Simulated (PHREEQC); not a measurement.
Make-up at 25 °C: 0.0007 mol NaAsO2 and 0.0023 mol Na3PO4 per kg of water. Closed to the air; pH follows from the charge balance.

Model: ion-association model, wateq4f.dat, run in PHREEQC.

**Question.** The ionic strength comes out as 0.0104 mol/kgw. What activity coefficients do NaHPO4-, Na+, PO4-3, HPO4-2, OH- get?

**Answer.** NaHPO4- 0.90, Na+ 0.90, PO4-3 0.40, HPO4-2 0.66, OH- 0.90.

This is a speciation only: nothing precipitates in the calculation. Species that the database lacks are ignored. H3PO4, which wateq4f.dat lacks, is added to it with the constant of phreeqc.dat.
